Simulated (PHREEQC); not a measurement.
1.6 g of hydrous ferric oxide (600 m²/g; 0.2 weak and 0.005 strong sites per Fe, Dzombak-Morel constants, diffuse double layer) in 1 kg of water with 0.3 mol/kgw of an inert sodium salt and 0.22 mmol/kgw CdCl2, at 25 °C; the pH is set by adding NaOH or the inert anion's acid. Oxygen alone is held at its pressure in air (log pO2 = -0.68). No CO2 enters from the air. Precipitation was switched off in this run.

The series has 17 steps of pH, from 4 to 12.

Equilibrium calculation in PHREEQC: ion-association model, wateq4f.dat.

Near which pH is half of the Cd sorbed, and on which side is more sorbed?

Near pH 6.5, with more sorbed at higher pH.
